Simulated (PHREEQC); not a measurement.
Part of a PHREEQC output (ion-association model, wateq4f.dat) (species under 1e-09 mol/kgw left out):

```
Initial solution 1.

-----------------------------Solution composition------------------------------

	Elements           Molality       Moles

	Cl                1.504e-02   1.504e-02
	K                 1.500e-02   1.500e-02
	Li                4.200e-05   4.200e-05
	Mg                2.700e-01   2.700e-01
	S(6)              2.700e-01   2.700e-01

----------------------------Description of solution----------------------------

                                       pH  =   6.786      Charge balance
                                       pe  =   4.000
                        Activity of water  =   0.993
                 Ionic strength (mol/kgw)  =   4.757e-01
                       Mass of water (kg)  =   1.000e+00
                 Total alkalinity (eq/kg)  =   9.866e-18
                       Temperature (°C)  =  20.00
                  Electrical balance (eq)  =   7.632e-13
 Percent error, 100*(Cat-|An|)/(Cat+|An|)  =   0.00
                               Iterations  =   8
                                  Total H  = 1.110124e+02
                                  Total O  = 5.658622e+01

----------------------------Distribution of species----------------------------

                                               Log       Log       Log    mole V
   Species          Molality    Activity  Molality  Activity     Gamma  cm³/mol

   H+              2.134e-07   1.638e-07    -6.671    -6.786    -0.115      0.00
   OH-             6.445e-08   4.116e-08    -7.191    -7.386    -0.195     (0)
   H2O             5.551e+01   9.930e-01     1.744    -0.003     0.000     18.05
Cl            1.504e-02
   Cl-             1.504e-02   9.765e-03    -1.823    -2.010    -0.188     (0)
K             1.500e-02
   K+              1.310e-02   8.505e-03    -1.883    -2.070    -0.188     (0)
   KSO4-           1.899e-03   1.323e-03    -2.721    -2.878    -0.157     (0)
Li            4.200e-05
   Li+             3.786e-05   2.692e-05    -4.422    -4.570    -0.148     (0)
   LiSO4-          4.145e-06   2.843e-06    -5.383    -5.546    -0.164     (0)
Mg            2.700e-01
   MgSO4           1.539e-01   1.717e-01    -0.813    -0.765     0.048     (0)
   Mg+2            1.161e-01   3.451e-02    -0.935    -1.462    -0.527     (0)
   MgOH+           6.645e-07   4.800e-07    -6.178    -6.319    -0.141     (0)
S(6)          2.700e-01
   MgSO4           1.539e-01   1.717e-01    -0.813    -0.765     0.048     (0)
   SO4-2           1.142e-01   2.419e-02    -0.942    -1.616    -0.674     (0)
   KSO4-           1.899e-03   1.323e-03    -2.721    -2.878    -0.157     (0)
   LiSO4-          4.145e-06   2.843e-06    -5.383    -5.546    -0.164     (0)
   HSO4-           5.155e-07   3.462e-07    -6.288    -6.461    -0.173     (0)

------------------------------Saturation indices-------------------------------

  Phase               SI** log IAP   log K(293 K,   1 atm)

  Brucite          -5.08     12.10   17.18  Mg(OH)2
  Epsomite         -0.92     -3.10   -2.18  MgSO4:7H2O
  H2(g)           -21.57    -24.70   -3.13  H2
  H2O(g)           -1.64     -0.00    1.64  H2O
  O2(g)           -41.77    -44.63   -2.85  O2

**For a gas, SI = log10(fugacity). Fugacity = pressure * phi / 1 atm.
  For ideal gases, phi = 1.
```

**Question.** What share of the S does its main species hold, and what mean charge does dissolved S carry?

**Answer.** MgSO4 holds 57 % of the S; over all its species the charge per S is -0.85.

Precipitation was switched off in this run. Rows of some solids may be left out of the saturation table. The pe isn't typed and stays at its default of 4, so the indices of metals, sulfur and redox gases mean little.
